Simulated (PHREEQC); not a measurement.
PHREEQC input (ion-association model, phreeqc.dat):

```
SOLUTION 1
  temp 41
  units mol/kgw
  pH 7 charge
  S(6) 0.26
  Cu(2) 0.26
  N(5) 0.00019
  Cl 0.00044
  Na 0.00044
END
```

Output (species under 1e-10 mol/kgw left out):

```
Initial solution 1.

-----------------------------Solution composition------------------------------

	Elements           Molality       Moles

	Cl                4.400e-04   4.400e-04
	Cu(2)             2.600e-01   2.600e-01
	N(5)              1.900e-04   1.900e-04
	Na                4.400e-04   4.400e-04
	S(6)              2.600e-01   2.600e-01

----------------------------Description of solution----------------------------

                                       pH  =   4.144      Charge balance
                                       pe  =   4.000
    Specific Conductance (µS/cm,  41°C)  = 22558
                        Density (g/cm³)  =   1.03171
                               Volume (L)  =   1.00953
                        Activity of water  =   0.994
                 Ionic strength (mol/kgw)  =   4.752e-01
                       Mass of water (kg)  =   1.000e+00
                 Total alkalinity (eq/kg)  =  -1.900e-04
                       Temperature (°C)  =  41.00
                  Electrical balance (eq)  =   5.168e-11
 Percent error, 100*(Cat-|An|)/(Cat+|An|)  =   0.00
                               Iterations  =  14
                                  Total H  = 1.110131e+02
                                  Total O  = 5.654702e+01

----------------------------Distribution of species----------------------------

                                               Log       Log       Log    mole V
   Species          Molality    Activity  Molality  Activity     Gamma  cm³/mol

   H+              9.427e-05   7.175e-05    -4.026    -4.144    -0.119      0.00
   OH-             6.879e-10   4.328e-10    -9.162    -9.364    -0.201     -2.54
   H2O             5.551e+01   9.935e-01     1.744    -0.003     0.000     18.16
Cl            4.400e-04
   Cl-             3.779e-04   2.441e-04    -3.423    -3.612    -0.190     18.96
   CuCl+           6.204e-05   4.013e-05    -4.207    -4.397    -0.189     -1.58
   CuCl2           5.556e-09   6.199e-09    -8.255    -8.208     0.048     46.08
Cu(2)         2.600e-01
   CuSO4           1.411e-01   1.574e-01    -0.850    -0.803     0.048     14.71
   Cu+2            1.186e-01   2.904e-02    -0.926    -1.537    -0.611    -25.55
   Cu2(OH)2+2      1.154e-04   3.195e-05    -3.938    -4.496    -0.558     (0)
   CuCl+           6.204e-05   4.013e-05    -4.207    -4.397    -0.189     -1.58
   CuOH+           6.217e-06   4.021e-06    -5.206    -5.396    -0.189     (0)
   Cu(OH)2         1.043e-07   1.163e-07    -6.982    -6.934     0.048     (0)
   CuCl2           5.556e-09   6.199e-09    -8.255    -8.208     0.048     46.08
N(5)          1.900e-04
   NO3-            1.900e-04   1.158e-04    -3.721    -3.936    -0.215     31.36
Na            4.400e-04
   Na+             3.873e-04   2.751e-04    -3.412    -3.560    -0.148     -0.05
   NaSO4-          5.273e-05   3.630e-05    -4.278    -4.440    -0.162     19.48
S(6)          2.600e-01
   CuSO4           1.411e-01   1.574e-01    -0.850    -0.803     0.048     14.71
   SO4-2           1.185e-01   2.391e-02    -0.926    -1.621    -0.695     18.70
   HSO4-           3.329e-04   2.415e-04    -3.478    -3.617    -0.139     41.70
   NaSO4-          5.273e-05   3.630e-05    -4.278    -4.440    -0.162     19.48

------------------------------Saturation indices-------------------------------

  Phase               SI** log IAP   log K(314 K,   1 atm)

  H2(g)           -16.38    -19.50   -3.13  H2
  H2O(g)           -1.12     -0.00    1.12  H2O
  Halite           -8.76     -7.17    1.58  NaCl
  O2(g)           -45.49    -48.48   -2.99  O2

**For a gas, SI = log10(fugacity). Fugacity = pressure * phi / 1 atm.
  For ideal gases, phi = 1.
```

Precipitation was switched off in this run. At this temperature some constants are extrapolated from 25 °C, and those without enthalpy data are left unchanged. Rows of some solids may be left out of the saturation table. The pe isn't typed and stays at its default of 4, so the indices of metals, sulfur and redox gases mean little. Solids whose constants lack an enthalpy keep their 25 °C log K in the table.
